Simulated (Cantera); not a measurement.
Reactions in the system H-N-O-V

Source: NASA polynomial tables (part measured, part estimated), evaluated in Cantera. Values are per mole of reaction as written; species without (g) are pure solids or liquids, kept so even where they would boil at 1 bar. VN: taken at fixed stoichiometry.

10 VN + 12 H₂O₂(g) → 2 NO₂(g) + 5 V₂O₄ + 8 NH₃(g)

```tsv
T (K)	ΔH° (kJ)	ΔS° (J/K)	ΔG° (kJ)	log10 K
1298	-3510.0	-408.5	-2979.7	119.91
1348	-3506.3	-405.8	-2959.3	114.67
1398	-3502.7	-403.1	-2939.1	109.81
1448	-3499.0	-400.5	-2919.0	105.30
1498	-3495.4	-398.1	-2899.1	101.09
1548	-3491.7	-395.7	-2879.2	97.15
1598	-3488.1	-393.4	-2859.5	93.47
1648	-3484.5	-391.1	-2839.9	90.01
1698	-3480.8	-389.0	-2820.4	86.76
```
